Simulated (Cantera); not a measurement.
A perfectly stirred reactor is fed with C2H4 : O2 : N2 = 1 : 5.88 : 29.4 (molar parts), at 975 Torr; it is adiabatic with a 675 K inlet, and is followed from long to short residence time, starting on the burning branch (τ in s: 0.031, 0.019, 0.011, 0.0064, 0.0038, 0.0022, 0.0013, 0.00077, 0.00046, 0.00027, 0.00016, 9.3e-05).

Detailed kinetics in Cantera: GRI-Mech 3.0 (53 species, 325 reactions). GRI-Mech 3.0 was tuned for natural gas; its chemistry of ethylene as a main component is partial and can be far from experiment.

### Question
What does this change do: pressure from 975 Torr to 3750 Torr?

### Answer
| quantity | before | after |
|---|---|---|
| blow-out, bracketed by the residence times tried | burning at 0.160 ms, out at 93.0 µs | burning at 93.0 µs, the shortest tried |
| x(C2H4) at τ = 31.0 ms | 9.90e-6 | 8.60e-6 |
| x(O2) at τ = 31.0 ms | 0.0794 | 0.0794 |
| x(CH2CO) at τ = 31.0 ms | 6.56e-6 | 5.23e-6 |
| x(C2H2) at τ = 31.0 ms | 1.91e-6 | 2.79e-6 |
| x(HO2) at τ = 31.0 ms | 3.26e-6 | 2.48e-6 |
| x(C2H4) at τ = 1.30 ms | 5.95e-5 | 5.72e-5 |
| x(O2) at τ = 1.30 ms | 0.0811 | 0.0806 |
| x(CH2CO) at τ = 1.30 ms | 3.91e-5 | 4.10e-5 |
| x(C2H2) at τ = 1.30 ms | 4.44e-6 | 7.08e-6 |
| x(HO2) at τ = 1.30 ms | 1.81e-5 | 1.85e-5 |
